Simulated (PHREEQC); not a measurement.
Solution (25 °C): 0.0096 mol/kgw NH4HF2, 0.00034 mol/kgw (NH4)2SiF6, 0.00029 mol/kgw H3PO4 and 0.0027 mol/kgw H2SO4. Closed to the air; pH follows from the charge balance.

Model: ion-association model, phreeqc.dat, run in PHREEQC.

### Question
Give the saturation index SI = log(IAP/K) of Chalcedony (SiO2), Quartz (SiO2), before anything precipitates. Which could form?

### Answer
Chalcedony -5.46; Quartz -5.03. All of them are undersaturated. (pH 2.77.)

SiF6-2 is the database's only silicon fluoride.

A positive SI says that a solid can form, not how fast.
